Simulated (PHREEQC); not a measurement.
PHREEQC input (ion-association model, phreeqc.dat):

```
SOLUTION 1
  temp 25
  units mol/kgw
  pH 7 charge
  Cl 0.037
  S(6) 0.14018
  Li 0.28
  Na 0.00036
END
```

Output (species under 1e-12 mol/kgw left out):

```
Initial solution 1.

-----------------------------Solution composition------------------------------

	Elements           Molality       Moles

	Cl                3.700e-02   3.700e-02
	Li                2.800e-01   2.800e-01
	Na                3.600e-04   3.600e-04
	S(6)              1.402e-01   1.402e-01

----------------------------Description of solution----------------------------

                                       pH  =   2.045      Charge balance
                                       pe  =   4.000
    Specific Conductance (µS/cm,  25°C)  = 21390
                        Density (g/cm³)  =   1.01074
                               Volume (L)  =   1.00597
                        Activity of water  =   0.992
                 Ionic strength (mol/kgw)  =   3.579e-01
                       Mass of water (kg)  =   1.000e+00
                 Total alkalinity (eq/kg)  =  -3.700e-02
                       Temperature (°C)  =  25.00
                  Electrical balance (eq)  =  -3.027e-10
 Percent error, 100*(Cat-|An|)/(Cat+|An|)  =  -0.00
                               Iterations  =   9
                                  Total H  = 1.110494e+02
                                  Total O  = 5.606694e+01

----------------------------Distribution of species----------------------------

                                               Log       Log       Log    mole V
   Species          Molality    Activity  Molality  Activity     Gamma  cm³/mol

   H+              1.161e-02   9.009e-03    -1.935    -2.045    -0.110      0.00
   OH-             1.691e-12   1.115e-12   -11.772   -11.953    -0.181     -3.18
   H2O             5.551e+01   9.924e-01     1.744    -0.003     0.000     18.07
Cl            3.700e-02
   Cl-             3.700e-02   2.490e-02    -1.432    -1.604    -0.172     18.59
Li            2.800e-01
   Li+             2.556e-01   1.852e-01    -0.592    -0.732    -0.140     -0.89
   LiSO4-          2.440e-02   1.712e-02    -1.613    -1.766    -0.154     (0)
Na            3.600e-04
   Na+             3.249e-04   2.353e-04    -3.488    -3.628    -0.140     -0.75
   NaSO4-          3.514e-05   2.499e-05    -4.454    -4.602    -0.148     19.02
S(6)          1.402e-01
   SO4-2           9.035e-02   2.119e-02    -1.044    -1.674    -0.630     16.65
   HSO4-           2.539e-02   1.856e-02    -1.595    -1.732    -0.136     40.78
   LiSO4-          2.440e-02   1.712e-02    -1.613    -1.766    -0.154     (0)
   NaSO4-          3.514e-05   2.499e-05    -4.454    -4.602    -0.148     19.02

------------------------------Saturation indices-------------------------------

  Phase               SI** log IAP   log K(298 K,   1 atm)

  H2(g)           -12.14    -15.24   -3.10  H2
  H2O(g)           -1.51     -0.00    1.50  H2O
  Halite           -6.80     -5.23    1.57  NaCl
  O2(g)           -59.01    -61.91   -2.89  O2

**For a gas, SI = log10(fugacity). Fugacity = pressure * phi / 1 atm.
  For ideal gases, phi = 1.
```

No solid was allowed to form. Complexes and solids missing from the database can't appear. Rows of some solids may be left out of the saturation table. The pe isn't typed and stays at its default of 4, so the indices of metals, sulfur and redox gases mean little. The printed conductance leaves out ions that have no diffusion coefficient in the database.
